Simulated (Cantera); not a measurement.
A perfectly stirred reactor is fed with C2H4 : O2 : N2 = 1 : 3.53 : 13.3 (molar parts), at 0.987 atm; it is adiabatic with a 425 K inlet, and is followed from long to short residence time, starting on the burning branch (τ in s: 0.093, 0.031, 0.01, 0.0034, 0.0011, 0.00038, 0.00013, 4.2e-05, 1.4e-05).

Model: GRI-Mech 3.0 (53 species, 325 reactions), integrated in Cantera. GRI-Mech 3.0 was tuned for natural gas; its chemistry of ethylene as a main component is partial and can be far from experiment.

One state of this run: T (K) = 1966; x C2H4 = 7.90e-5; x O2 = 0.0447; x HO2 = 9.64e-6; x H2O2 = 2.54e-7; x NO = 8.08e-5; x NO2 = 1.71e-8; x C2H6 = 2.51e-10. x: mole fraction; the columns are a selection and need not sum to one.

**Question.** Which value of τ (s) does it belong to?
A) 0.00038
B) 4.2e-5
C) 0.0011
D) 0.093

**Answer.** A, 0.00038
